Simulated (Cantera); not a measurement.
Input: 1 mol HMDSO, 1.5 mol N2O, 17 mol N2.

Equilibrium computed with Cantera from the NASA thermochemical tables; the gas is ideal and each condensed phase is pure. Candidate condensed phases: C, C6H6, C7H8, C8H18, H2O, Si, SiC, SiO2, Si2N2O, Si3N4; 151 gas species. The feed counts by its element totals alone. Mutual solubility and eutectic melting of coexisting phases are not modelled. Rates play no part.

Stable condensed phases, one row left out:

```
T in K \ P in Pa
              5     13     36     98    260    710   1900   5100  14000  37000 100000
   1950       A      A      A      A      A      A      A      A      A      A      A
   1925       A      A      A      A      A      A      A      A      A      A      A
   1900       A      A      A      A      A      A      A      A      A      A      A
   1875       A      A      A      A      A      A      A      A      A      A      A
   1850       A      A      A      A      A      A      A      A      A      A      A
   1825       A      A      A      A      A      A      A      A      A      A      B
   1775       A      A      A      A      A      A      A      A      A      A      C
   1750       A      A      A      A      A      A      A      A      A      B      C
```

A: C + SiC; B: C + SiC + Si2N2O; C: C + Si2N2O.

**Question.** Give the row for 1800 K.

**Answer.** 5: C + SiC; 13: C + SiC; 36: C + SiC; 98: C + SiC; 260: C + SiC; 710: C + SiC; 1900: C + SiC; 5100: C + SiC; 14000: C + SiC; 37000: C + SiC; 100000: C + Si2N2O.
